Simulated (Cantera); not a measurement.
# Titanium nitride, carbide and oxide coatings: Ti + N2

A closed system holds: 1 mol Ti, 12 mol N2, equilibrated at 1048 K and 1000 Pa.

Equilibrium computed with Cantera from the NASA thermochemical tables; the gas is ideal and each condensed phase is pure. Candidate condensed phases: Ti, TiN; 3 gas species. TiN: taken at fixed stoichiometry. The numbers say what is thermodynamically allowed, not how fast it happens.

```json
{
  "x(N2)": "1.00",
  "n(TiN(s))": "1.00 mol",
  "gas_amount": "11.50 mol",
  "log10 activity of Ti(α) (absent)": "-10.88"
}
```
